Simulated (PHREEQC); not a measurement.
Solution (25 °C): 2.2 mmol/kgw NaAsO2, 38 mmol/kgw NH3 and 18 mmol/kgw NaCl. Closed to the air; pH follows from the charge balance.

Model: ion-association model, wateq4f.dat, run in PHREEQC.

| quantity | before | after |
|---|---|---|
| pH | 10.91 | 10.34 |
| ionic strength (mol/kgw) | 0.0211 | 0.0211 |
| NH4+ (mol/kgw) | 0.000916 | 0.000929 |
| SI of Halite (NaCl) | -5.15 | -5.19 |

Question: Which change was made?
A. NH3 from 0.038 to 0.0418 mol/kgw
B. temperature from 25 to 45 °C
C. NH3 from 0.038 to 0.0342 mol/kgw
D. NaAsO2 replaced by NaH2PO4 at the same molality

Answer: B, temperature from 25 to 45 °C

No solid was allowed to form. Away from 25 °C the constants follow the database's enthalpies or fits; those with neither stay at their 25 °C values.
